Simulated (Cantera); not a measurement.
Input (Python, Cantera) and output of one run.

```python
import numpy as np
import cantera as ct

gas_names = """
    C CCL CCLF3 CCL2 CCL2F2 CCL3 CCL3F CCL4 CF CF2 CF3 CF4 CH CHCL CHCLF2 CHCL2F CHCL3 CHF3 CH2 CH2CLF
    CH2CL2 CH2F2 CH3 CH3CL CH3F CH4 C2 C2CL2 C2CL4 C2CL6 C2F2 C2F4 C2H C2HCL C2HF C2H2,acetylene
    C2H2,vinylidene C2H3,vinyl C2H4 C2H5 C2H6 C3 C3H3,propargyl C3H4,allene C3H4,propyne C3H4,cyclo-
    C3H5,allyl C3H6,propylene C3H6,cyclo- C3H7,n-propyl C3H7,i-propyl C3H8 C4 C4H2 C4H4,1,3-cyclo-
    C4H6,butadiene C4H6,2-butyne C4H6,cyclo- C4H8,1-butene C4H8,cis2-buten C4H8,tr2-butene
    C4H8,isobutene C4H8,cyclo- C4H9,n-butyl C4H9,i-butyl C4H9,s-butyl C4H9,t-butyl C4H10,isobutane
    C4H10,n-butane C5 C5H6,1,3cyclo- C5H8,cyclo- C5H10,1-pentene C5H10,cyclo- C5H11,pentyl
    C5H11,t-pentyl C5H12,n-pentane C5H12,i-pentane CH3C(CH3)2CH3 C6H2 C6H5,phenyl C6H6 C6H10,cyclo-
    C6H12,1-hexene C6H12,cyclo- C6H13,n-hexyl C7H7,benzyl C7H8 C7H14,1-heptene C7H15,n-heptyl
    C7H16,n-heptane C8H8,styrene C8H10,ethylbenz C8H16,1-octene C8H17,n-octyl C8H18,isooctane
    C8H18,n-octane C9H19,n-nonyl C10H8,naphthale C10H21,n-decyl C12H9,o-bipheny C12H10,bipheny CL CLF
    CLF3 CL2 F F2 H HCL HF H2 H2F2 H3F3 H4F4 H5F5 H6F6 H7F7
""".split()
cond_names = """
    C(gr) C6H6(L) C7H8(L) C8H18(L),n-octa
""".split()


def load(file, names, dense=False):
    # The tables refer to 1 bar. Condensed volumes are neglected.
    table = {s.name: s for s in ct.Species.list_from_file(file)}
    out = []
    for n in names:
        d = dict(table[n].input_data)
        d["thermo"] = dict(d["thermo"], **{"reference-pressure": 1e5})
        if dense:
            d["equation-of-state"] = {"model": "constant-volume", "density": "1e6 g/cm^3"}
        out.append(ct.Species.from_dict(d))
    return out


gas = ct.Solution(thermo="ideal-gas", species=load("nasa_gas.yaml", gas_names))
cond = {s.name: ct.Solution(thermo="fixed-stoichiometry", species=[s], name=s.name)
        for s in load("nasa_condensed.yaml", cond_names, dense=True)}
atoms = {
    'CH2F2': {'C': 1, 'H': 2, 'F': 2},
    'F2': {'F': 2},
    'H2': {'H': 2},
    'HCl': {'H': 1, 'CL': 1},
}
top_T = {'C(gr)': 4500}  # K; cautious upper limits of use, not melting points


def equilibrate(T, P, feed):
    n = {}
    for name, mol in feed.items():
        for a, k in atoms[name].items():
            n[a] = n.get(a, 0.0) + k * mol
    gas.TPX = T, P, n
    mass = sum(n.values()) * gas.mean_molecular_weight
    gas.equilibrate("TP")
    valid = [c for c in cond.values() if c.min_temp <= T <= top_T.get(c.name, c.max_temp)]
    mix = ct.Mixture([(gas, mass / gas.mean_molecular_weight)] + [(c, 0.0) for c in valid])
    mix.T, mix.P = T, P
    mix.equilibrate("TP", solver="vcs", rtol=1e-11, max_steps=5000)
    return mix


results = []
feed = {'CH2F2': 1, 'F2': 1.1, 'H2': 0.47, 'HCl': 0.034}  # mol
T = 1998  # K
for P in [1, 3.6, 13, 46, 170, 600, 2200, 7700, 28000, 100000]:
    mix = equilibrate(T, P, feed)
    results.append((T, P, feed, dict(zip(mix.species_names, mix.species_moles))))

top = {s: max(r[3][s] / sum(r[3][g] for g in gas_names) for r in results) for s in gas_names}
cols = sorted((s for s in top if top[s] > 0.001), key=lambda s: -top[s])[:7]
seen = [c for c in cond_names if any(r[3].get(c, 0) > 1e-12 for r in results)]
print("log10 of partial pressures in bar; condensed amounts in mol")
print(f"{'P/Pa':>10s}" + "".join(f"{s[:9]:>10s}" for s in cols + seen))
for T, P, feed, n in results:
    ng = sum(n[g] for g in gas_names)
    print(f"{P:10.4g}" + "".join(f"{np.log10(max(n[s] / ng * P / 1e5, 1e-99)):10.3f}" for s in cols)
          + "".join(f"{n.get(c, 0):10.4g}" for c in seen))
```

Result:

```
log10 of partial pressures in bar; condensed amounts in mol
      P/Pa        HF         F       CF4       CF2        CL       HCL       CF3     C(gr)
         1    -5.151    -5.558   -10.410    -7.165    -7.093    -9.948   -10.351    0.9658
       3.6    -4.588    -5.041    -8.342    -6.131    -6.531    -9.340    -8.800    0.9093
        13    -4.017    -4.584    -6.513    -5.216    -5.959    -8.654    -7.428     0.798
        46    -3.443    -4.238    -5.131    -4.525    -5.387    -7.854    -6.391    0.6872
       170    -2.850    -3.991    -4.143    -4.031    -4.795    -6.915    -5.650    0.6474
       600    -2.286    -3.810    -3.418    -3.669    -4.236    -5.973    -5.106    0.6526
      2200    -1.713    -3.648    -2.770    -3.345    -3.676    -5.002    -4.620     0.666
      7700    -1.165    -3.502    -2.186    -3.053    -3.158    -4.082    -4.183     0.676
   2.8e+04    -0.602    -3.356    -1.604    -2.762    -2.667    -3.175    -3.746    0.6819
     1e+05    -0.049    -3.215    -1.039    -2.480    -2.257    -2.352    -3.322    0.6843
```

Cantera equilibrium calculation (NASA polynomials, part measured and part estimated; ideal gas, pure solids and liquids). Gases not in the tables: C2F6 and larger saturated fluorocarbons.
